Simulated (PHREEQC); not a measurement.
Solution A (9.5 mmol/kgw H3AsO4) is mixed with solution B (0.19 mol/kgw CsOH, 4.2e-06 mol/kgw CO2 and 0.002 mol/kgw (CH3)4NCl) at 25 °C; shares are by mass of water, 1 kg in all. Oxygen is held at 0.21 atm. No CO2 enters from the air. Precipitation was switched off in this run.

Model: ion-association model, wateq4f.dat, run in PHREEQC.

Q: Predict pH at share of solution B = 0, 0.6, 0.8, 0.9.

A: 
```
share of solution B     pH
-------------------  -----
0                     2.32
0.6                  12.88
0.8                  13.03
0.9                  13.08
```

Species that the database lacks are ignored. (CH3)4N+ isn't in the database: it is added as a free cation with an ion size of 4 Å.
